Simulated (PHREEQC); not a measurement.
PHREEQC input (ion-association model, wateq4f.dat):

```
SOLUTION 1
  temp 25
  units mmol/kgw
  pH 7 charge
  Cl 3.9
  N(-3) 2.3
  C(4) 0.044
  Na 0.088
  K 1.6
END
```

Output (species under 1e-08 mol/kgw left out):

```
Initial solution 1.

-----------------------------Solution composition------------------------------

	Elements           Molality       Moles

	C(4)              4.400e-05   4.400e-05
	Cl                3.900e-03   3.900e-03
	K                 1.600e-03   1.600e-03
	N(-3)             2.300e-03   2.300e-03
	Na                8.800e-05   8.800e-05

----------------------------Description of solution----------------------------

                                       pH  =   7.582      Charge balance
                                       pe  =   4.000
                        Activity of water  =   1.000
                 Ionic strength (mol/kgw)  =   3.942e-03
                       Mass of water (kg)  =   1.000e+00
                 Total alkalinity (eq/kg)  =   8.800e-05
                       Total CO2 (mol/kg)  =   4.400e-05
                       Temperature (°C)  =  25.00
                  Electrical balance (eq)  =  -5.666e-15
 Percent error, 100*(Cat-|An|)/(Cat+|An|)  =  -0.00
                               Iterations  =   5
                                  Total H  = 1.110216e+02
                                  Total O  = 5.550635e+01

----------------------------Distribution of species----------------------------

                                               Log       Log       Log    mole V
   Species          Molality    Activity  Molality  Activity     Gamma  cm³/mol

   OH-             4.093e-07   3.821e-07    -6.388    -6.418    -0.030     (0)
   H+              2.787e-08   2.619e-08    -7.555    -7.582    -0.027      0.00
   H2O             5.551e+01   9.999e-01     1.744    -0.000     0.000     18.07
C(4)          4.400e-05
   HCO3-           4.162e-05   3.894e-05    -4.381    -4.410    -0.029     (0)
   CO2             2.292e-06   2.294e-06    -5.640    -5.639     0.000     (0)
   CO3-2           9.092e-08   6.973e-08    -7.041    -7.157    -0.115     (0)
Cl            3.900e-03
   Cl-             3.900e-03   3.641e-03    -2.409    -2.439    -0.030     (0)
K             1.600e-03
   K+              1.600e-03   1.494e-03    -2.796    -2.826    -0.030     (0)
N(-3)         2.300e-03
   NH4+            2.254e-03   2.106e-03    -2.647    -2.677    -0.030     (0)
   NH3             4.582e-05   4.582e-05    -4.339    -4.339     0.000     (0)
Na            8.800e-05
   Na+             8.800e-05   8.226e-05    -4.056    -4.085    -0.029     (0)

------------------------------Saturation indices-------------------------------

  Phase               SI** log IAP   log K(298 K,   1 atm)

  CO2(g)           -4.17     -5.64   -1.47  CO2
  H2(g)           -23.16    -26.31   -3.15  H2
  H2O(g)           -1.51     -0.00    1.51  H2O
  Halite           -8.11     -6.52    1.58  NaCl
  Nahcolite        -7.95     -8.49   -0.55  NaHCO3
  Natron          -14.02    -15.33   -1.31  Na2CO3:10H2O
  NH3(g)           -6.11     -4.34    1.77  NH3
  O2(g)           -36.86    -39.75   -2.89  O2
  Thermonatrite   -15.45    -15.33    0.12  Na2CO3:H2O
  Trona           -23.03    -23.82   -0.80  NaHCO3:Na2CO3:2H2O

**For a gas, SI = log10(fugacity). Fugacity = pressure * phi / 1 atm.
  For ideal gases, phi = 1.
```

No solid was allowed to form. Rows of some solids may be left out of the saturation table. The pe isn't typed and stays at its default of 4, so the indices of metals, sulfur and redox gases mean little.
